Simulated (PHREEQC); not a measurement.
PHREEQC input (ion-association model, wateq4f.dat):

```
SOLUTION 1
  temp 25
  units mol/kgw
  pH 7 charge
  F 0.82
  S(6) 0.00053
END
```

Output (species under 1e-12 mol/kgw left out):

```
Initial solution 1.

-----------------------------Solution composition------------------------------

	Elements           Molality       Moles

	F                 8.200e-01   8.200e-01
	S(6)              5.300e-04   5.300e-04

----------------------------Description of solution----------------------------

                                       pH  =   1.665      Charge balance
                                       pe  =   4.000
                        Activity of water  =   0.990
                 Ionic strength (mol/kgw)  =   2.477e-02
                       Mass of water (kg)  =   1.000e+00
                 Total alkalinity (eq/kg)  =  -8.211e-01
                       Temperature (°C)  =  25.00
                  Electrical balance (eq)  =   1.063e-13
 Percent error, 100*(Cat-|An|)/(Cat+|An|)  =   0.00
                               Iterations  =  10
                                  Total H  = 1.118335e+02
                                  Total O  = 5.550834e+01

----------------------------Distribution of species----------------------------

                                               Log       Log       Log    mole V
   Species          Molality    Activity  Molality  Activity     Gamma  cm³/mol

   H+              2.455e-02   2.164e-02    -1.610    -1.665    -0.055      0.00
   H2O             5.551e+01   9.899e-01     1.744    -0.004     0.000     18.07
F             8.200e-01
   HF              3.028e-01   3.045e-01    -0.519    -0.516     0.002     (0)
   H2F2            2.403e-01   2.417e-01    -0.619    -0.617     0.002     (0)
   HF2-            1.282e-02   1.096e-02    -1.892    -1.960    -0.068     (0)
   F-              1.097e-02   9.383e-03    -1.960    -2.028    -0.068     (0)
S(6)          5.300e-04
   HSO4-           3.050e-04   2.625e-04    -3.516    -3.581    -0.065     (0)
   SO4-2           2.250e-04   1.248e-04    -3.648    -3.904    -0.256     (0)

------------------------------Saturation indices-------------------------------

  Phase               SI** log IAP   log K(298 K,   1 atm)

  H2(g)           -11.33    -14.48   -3.15  H2
  H2O(g)           -1.51     -0.00    1.51  H2O
  O2(g)           -60.54    -63.43   -2.89  O2

**For a gas, SI = log10(fugacity). Fugacity = pressure * phi / 1 atm.
  For ideal gases, phi = 1.
```

No solid was allowed to form. wateq4f.dat counts part of the HF as a dimer, H2F2, which phreeqc.dat doesn't know; its constant is uncertain. Rows of some solids may be left out of the saturation table. The pe isn't typed and stays at its default of 4, so the indices of metals, sulfur and redox gases mean little.
